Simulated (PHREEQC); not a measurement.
PHREEQC input (ion-association model, wateq4f.dat):

```
SOLUTION_MASTER_SPECIES
  Tma  Tma+  0  Tma  74.145  # tetramethylammonium, taken as a free cation
SOLUTION_SPECIES
  Tma+ = Tma+
    -log_k 0
    -gamma 4.0 0
SOLUTION 1
  temp 75
  units mol/kgw
  pH 7 charge
  F 0.16
  Tma 0.068
  Si 5.7e-05
  S(6) 0.00078
END
```

Output (species under 1e-10 mol/kgw left out):

```
Initial solution 1.

-----------------------------Solution composition------------------------------

	Elements           Molality       Moles

	F                 1.600e-01   1.600e-01
	S(6)              7.800e-04   7.800e-04
	Si                5.700e-05   5.700e-05
	Tma               6.800e-02   6.800e-02

----------------------------Description of solution----------------------------

                                       pH  =   3.326      Charge balance
                                       pe  =   4.000
                        Activity of water  =   0.996
                 Ionic strength (mol/kgw)  =   6.935e-02
                       Mass of water (kg)  =   1.000e+00
                 Total alkalinity (eq/kg)  =  -9.356e-02
                       Temperature (°C)  =  75.00
                  Electrical balance (eq)  =  -1.388e-17
 Percent error, 100*(Cat-|An|)/(Cat+|An|)  =  -0.00
                               Iterations  =  16
                                  Total H  = 1.111058e+02
                                  Total O  = 5.550934e+01

----------------------------Distribution of species----------------------------

                                               Log       Log       Log    mole V
   Species          Molality    Activity  Molality  Activity     Gamma  cm³/mol

   H+              5.711e-04   4.722e-04    -3.243    -3.326    -0.083      0.00
   OH-             5.347e-10   4.118e-10    -9.272    -9.385    -0.113     (0)
   H2O             5.551e+01   9.964e-01     1.744    -0.002     0.000     18.48
F             1.600e-01
   HF              7.255e-02   7.372e-02    -1.139    -1.132     0.007     (0)
   F-              5.073e-02   3.907e-02    -1.295    -1.408    -0.113     (0)
   HF2-            1.623e-02   1.250e-02    -1.790    -1.903    -0.113     (0)
   H2F2            1.963e-03   1.995e-03    -2.707    -2.700     0.007     (0)
   SiF6-2          5.700e-05   2.208e-05    -4.244    -4.656    -0.412     (0)
S(6)          7.800e-04
   SO4-2           7.221e-04   2.780e-04    -3.141    -3.556    -0.415     (0)
   HSO4-           5.794e-05   4.537e-05    -4.237    -4.343    -0.106     (0)
Si            5.700e-05
   SiF6-2          5.700e-05   2.208e-05    -4.244    -4.656    -0.412     (0)
Tma           6.800e-02
   Tma+            6.800e-02   5.282e-02    -1.167    -1.277    -0.110     (0)

------------------------------Saturation indices-------------------------------

  Phase               SI** log IAP   log K(348 K,   1 atm)

  Chalcedony       -8.32    -11.37   -3.05  SiO2
  Cristobalite     -8.37    -11.37   -3.01  SiO2
  H2(g)           -14.65    -17.99   -3.34  H2
  H2O(g)           -0.40     -0.00    0.40  H2O
  O2(g)           -39.49    -42.59   -3.10  O2
  Quartz           -8.03    -11.37   -3.35  SiO2
  Silicagel        -8.82    -11.37   -2.55  SiO2
  SiO2(a)          -9.02    -11.37   -2.36  SiO2

**For a gas, SI = log10(fugacity). Fugacity = pressure * phi / 1 atm.
  For ideal gases, phi = 1.
```

This is a speciation only: nothing precipitates in the calculation. Complexes and solids missing from the database can't appear. (CH3)4N+ isn't in the database: it is added as a free cation with an ion size of 4 Å. Constants without temperature data keep their 25 °C values here. SiF6-2 is the database's only silicon fluoride. Rows of some solids may be left out of the saturation table. The pe isn't typed and stays at its default of 4, so the indices of metals, sulfur and redox gases mean little. Solids whose constants lack an enthalpy keep their 25 °C log K in the table.
